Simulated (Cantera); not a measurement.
Feed: 1 mol SiC, 0.029 mol CO2, 6 mol N2.

Cantera equilibrium calculation (NASA polynomials, part measured and part estimated; ideal gas, pure solids and liquids). Candidate condensed phases: C, Si, SiC, SiO2, Si2N2O, Si3N4; 34 gas species. Mutual solubility and eutectic melting of coexisting phases are not modelled. Equilibrium is a limit: real reactors are often held back by kinetics, nucleation or transport.

Q: What condenses at these points (T in °C, P in Pa): (1677, 100000); (1452, 100000); (1652, 10); (1527, 1000000); (1527, 100000); (1477, 0.10); (1527, 1000)?

A: 
```tsv
T (°C)	P in Pa	condensed phases	Si condensed (%)
1677	100000	SiC + Si3N4	99.2
1452	100000	C + SiC + Si2N2O	100.0
1652	10	C + SiC	95.3
1527	1000000	C + Si2N2O + Si3N4	100.0
1527	100000	SiC + Si2N2O	99.9
1477	0.10	C + SiC	81.7
1527	1000	SiC	98.5
```
